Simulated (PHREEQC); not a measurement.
CaCl2 is added in steps, without added water, to 1 kg of water holding 13 mmol/kgw CuSO4, 1.2 mmol/kgw HNO3 and 0.96 mmol/kgw KCl, at 25 °C. Oxygen alone is held at its pressure in air (log pO2 = -0.68). No CO2 enters from the air. Solids allowed: Gypsum, Portlandite, Tenorite, Brochantite, Antlerite, Atacamite, Cu2(OH)3NO3, Chalcanthite. Others were left out.

Base run: PHREEQC, ion-association model, wateq4f.dat. Each further column changes one thing. The table gives pH.

```tsv
CaCl2 added (mol)	base	CuSO4 replaced by Ag2SO4 at the same molality	temperature from 25 to 70 °C	temperature from 25 to 5 °C	no solid may form
0	3.14	3.16	3.33	3.10	3.14
0.0004062	3.14	3.16	3.32	3.10	3.14
0.001016	3.14	3.16	3.32	3.10	3.14
0.001422	3.14	3.16	3.32	3.10	3.14
0.002031	3.13	3.16	3.32	3.10	3.13
0.002437	3.13	3.16	3.31	3.09	3.13
0.003047	3.13	3.16	3.31	3.09	3.13
0.003453	3.13	3.16	3.31	3.09	3.13
0.004063	3.13	3.16	3.31	3.09	3.13
0.004469	3.13	3.16	3.31	3.09	3.13
0.005078	3.13	3.16	3.30	3.09	3.13
0.005484	3.13	3.16	3.30	3.09	3.13
0.006094	3.13	3.16	3.30	3.09	3.13
0.0065	3.13	3.16	3.30	3.09	3.13
```

 Away from 25 °C the constants follow the database's enthalpies or fits; those with neither stay at their 25 °C values. Solids allowed in the column 'CuSO4 replaced by Ag2SO4 at the same molality': Gypsum, Portlandite, Cerargyrite, Ag2O, Ag2SO4.
